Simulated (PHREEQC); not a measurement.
Part of a PHREEQC output (ion-association model, wateq4f.dat) (species under 1e-09 mol/kgw left out):

```
Initial solution 1.

-----------------------------Solution composition------------------------------

	Elements           Molality       Moles

	C(4)              1.301e-03   1.301e-03  Equilibrium with CO2(g)
	F                 2.330e-01   2.330e-01
	Si                2.300e-07   2.300e-07
	Tma               2.000e-01   2.000e-01

----------------------------Description of solution----------------------------

                                       pH  =   4.434      Charge balance
                                       pe  =   4.000
                        Activity of water  =   0.993
                 Ionic strength (mol/kgw)  =   2.000e-01
                       Mass of water (kg)  =   1.000e+00
                 Total alkalinity (eq/kg)  =  -3.300e-02
                       Total CO2 (mol/kg)  =   1.301e-03
                       Temperature (°C)  =  75.00
                  Electrical balance (eq)  =  -2.776e-17
 Percent error, 100*(Cat-|An|)/(Cat+|An|)  =  -0.00
                               Iterations  =  15
                                  Total H  = 1.110455e+02
                                  Total O  = 5.550884e+01

----------------------------Distribution of species----------------------------

                                               Log       Log       Log    mole V
   Species          Molality    Activity  Molality  Activity     Gamma  cm³/mol

   H+              4.714e-05   3.684e-05    -4.327    -4.434    -0.107      0.00
   OH-             7.695e-09   5.260e-09    -8.114    -8.279    -0.165     (0)
   H2O             5.551e+01   9.929e-01     1.744    -0.003     0.000     18.48
C(4)          1.301e-03
   CO2             1.278e-03   1.338e-03    -2.894    -2.874     0.020     (0)
   HCO3-           2.367e-05   1.718e-05    -4.626    -4.765    -0.139     (0)
F             2.330e-01
   F-              1.851e-01   1.265e-01    -0.733    -0.898    -0.165     (0)
   HF              1.778e-02   1.862e-02    -1.750    -1.730     0.020     (0)
   HF2-            1.495e-02   1.022e-02    -1.825    -1.991    -0.165     (0)
   H2F2            1.215e-04   1.273e-04    -3.915    -3.895     0.020     (0)
   SiF6-2          2.300e-07   6.109e-08    -6.638    -7.214    -0.576     (0)
Si            2.300e-07
   SiF6-2          2.300e-07   6.109e-08    -6.638    -7.214    -0.576     (0)
Tma           2.000e-01
   Tma+            2.000e-01   1.392e-01    -0.699    -0.856    -0.157     (0)

------------------------------Saturation indices-------------------------------

  Phase               SI** log IAP   log K(348 K,   1 atm)

  Chalcedony       -9.51    -12.57   -3.05  SiO2
  CO2(g)           -1.00     -2.87   -1.87  CO2
  Cristobalite     -9.56    -12.57   -3.01  SiO2
  H2(g)           -16.87    -20.20   -3.34  H2
  H2O(g)           -0.41     -0.00    0.40  H2O
  O2(g)           -35.06    -38.16   -3.10  O2
  Quartz           -9.22    -12.57   -3.35  SiO2
  Silicagel       -10.02    -12.57   -2.55  SiO2
  SiO2(a)         -10.21    -12.57   -2.36  SiO2

**For a gas, SI = log10(fugacity). Fugacity = pressure * phi / 1 atm.
  For ideal gases, phi = 1.
```

Problem. What share of the F does its main species hold, and what mean charge does dissolved F carry?

Solution. F- holds 79 % of the F; over all its species the charge per F is -0.86.

No solid was allowed to form. (CH3)4N+ isn't in the database: it is added as a free cation with an ion size of 4 Å. At this temperature some constants are extrapolated from 25 °C, and those without enthalpy data are left unchanged. SiF6-2 is the database's only silicon fluoride. Rows of some solids may be left out of the saturation table. The pe isn't typed and stays at its default of 4, so the indices of metals, sulfur and redox gases mean little. Solids whose constants lack an enthalpy keep their 25 °C log K in the table.
